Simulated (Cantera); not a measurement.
Cantera with NASA thermochemical tables; ideal gases at 1 bar, condensed phases pure. Values are per mole of reaction as written; species without (g) are pure solids or liquids, kept so even where they would boil at 1 bar.

NH3(g) + 3 NO(g) + 4 Cr ⇌ 3 OH(g) + 4 CrN, with ΔH° = -578.9 kJ and ΔS° = -218.9 J/K at 300 K.

How far is the shortcut ΔG° ≈ ΔH°(300 K) − T·ΔS°(300 K) from the full temperature-dependent value at 598, 698, 798, 898, 998, 1098, 1198, 1298, 1398, 1498 K?


```
T (K)  shortcut (kJ)  full (kJ)  difference (kJ)  difference in log10 K
-----  -------------  ---------  ---------------  ---------------------
598           -447.9     -454.8              6.9                  -0.60
698           -426.0     -437.0             10.9                  -0.82
798           -404.1     -419.7             15.5                  -1.02
898           -382.2     -402.7             20.5                  -1.19
998           -360.4     -386.0             25.7                  -1.34
1098          -338.5     -369.5             31.1                  -1.48
1198          -316.6     -353.2             36.6                  -1.60
1298          -294.7     -336.9             42.2                  -1.70
1398          -272.8     -320.6             47.8                  -1.79
1498          -250.9     -304.2             53.3                  -1.86
```
The shortcut ignores the heat-capacity change of the reaction.
